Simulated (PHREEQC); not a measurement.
Part of a PHREEQC output (ion-association model, wateq4f.dat) (species under 1e-09 mol/kgw left out):

```
Initial solution 1.

-----------------------------Solution composition------------------------------

	Elements           Molality       Moles

	F                 9.500e-02   9.500e-02
	K                 1.300e-02   1.300e-02
	Si                2.400e-05   2.400e-05

----------------------------Description of solution----------------------------

                                       pH  =   2.488      Charge balance
                                       pe  =   4.000
                        Activity of water  =   0.998
                 Ionic strength (mol/kgw)  =   1.666e-02
                       Mass of water (kg)  =   1.000e+00
                 Total alkalinity (eq/kg)  =  -8.200e-02
                       Temperature (°C)  =  25.00
                  Electrical balance (eq)  =  -1.156e-16
 Percent error, 100*(Cat-|An|)/(Cat+|An|)  =  -0.00
                               Iterations  =  17
                                  Total H  = 1.110943e+02
                                  Total O  = 5.550622e+01

----------------------------Distribution of species----------------------------

                                               Log       Log       Log    mole V
   Species          Molality    Activity  Molality  Activity     Gamma  cm³/mol

   H+              3.631e-03   3.254e-03    -2.440    -2.488    -0.048      0.00
   H2O             5.551e+01   9.983e-01     1.744    -0.001     0.000     18.07
F             9.500e-02
   HF              5.778e-02   5.801e-02    -1.238    -1.237     0.002     (0)
   F-              1.356e-02   1.189e-02    -1.868    -1.925    -0.057     (0)
   H2F2            8.735e-03   8.768e-03    -2.059    -2.057     0.002     (0)
   HF2-            3.019e-03   2.646e-03    -2.520    -2.577    -0.057     (0)
   SiF6-2          2.400e-05   1.455e-05    -4.620    -4.837    -0.217     (0)
K             1.300e-02
   K+              1.300e-02   1.140e-02    -1.886    -1.943    -0.057     (0)
Si            2.400e-05
   SiF6-2          2.400e-05   1.455e-05    -4.620    -4.837    -0.217     (0)

------------------------------Saturation indices-------------------------------

  Phase               SI** log IAP   log K(298 K,   1 atm)

  Chalcedony       -9.97    -13.52   -3.55  SiO2
  Cristobalite     -9.93    -13.52   -3.59  SiO2
  H2(g)           -12.98    -16.13   -3.15  H2
  H2O(g)           -1.51     -0.00    1.51  H2O
  O2(g)           -57.24    -60.13   -2.89  O2
  Quartz           -9.54    -13.52   -3.98  SiO2
  Silicagel       -10.50    -13.52   -3.02  SiO2
  SiO2(a)         -10.81    -13.52   -2.71  SiO2

**For a gas, SI = log10(fugacity). Fugacity = pressure * phi / 1 atm.
  For ideal gases, phi = 1.
```

Problem. What share of the F does its main species hold, and what mean charge does dissolved F carry?

Solution. HF holds 61 % of the F; over all its species the charge per F is -0.18.

Precipitation was switched off in this run. wateq4f.dat counts part of the HF as a dimer, H2F2, which phreeqc.dat doesn't know; its constant is uncertain. SiF6-2 is the database's only silicon fluoride. Rows of some solids may be left out of the saturation table. The pe isn't typed and stays at its default of 4, so the indices of metals, sulfur and redox gases mean little.
